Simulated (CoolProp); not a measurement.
A single-stage vapour-compression cycle with the fluid: evaporating at 220.15 K (dew point), condensing at 287.15 K (bubble point), superheat 0 K, subcooling 0 K, compressor efficiency 0.75, no pressure losses. The same conditions are run with several fluids, on thermodynamics alone (safety and materials aside).

Computed with CoolProp (reference Helmholtz-energy equation of state of each fluid (CHF3 (R23): Penoncello 2003; nitrous oxide: Lemmon 2006; isobutane: Bücker 2006; ethane: Bücker 2006; R152A: Outcalt 1996; R404A: Lemmon 2003)). Blends and air are pseudo-pure fits.

```tsv
fluid	cooling COP	pressure ratio	discharge temperature (K)	refrigerating effect (kJ/kg)	volumetric capacity (kJ/m³)
CHF3 (R23)	1.37	8.48	350.9	107	1940
nitrous oxide	1.51	7.65	383.9	194	2940
isobutane	1.85	17.7	314.4	252	114
ethane	1.43	6.67	337.1	224	2030
R152A	1.90	18.4	355.1	244	206
R404A	1.66	13.4	318.7	116	445
```
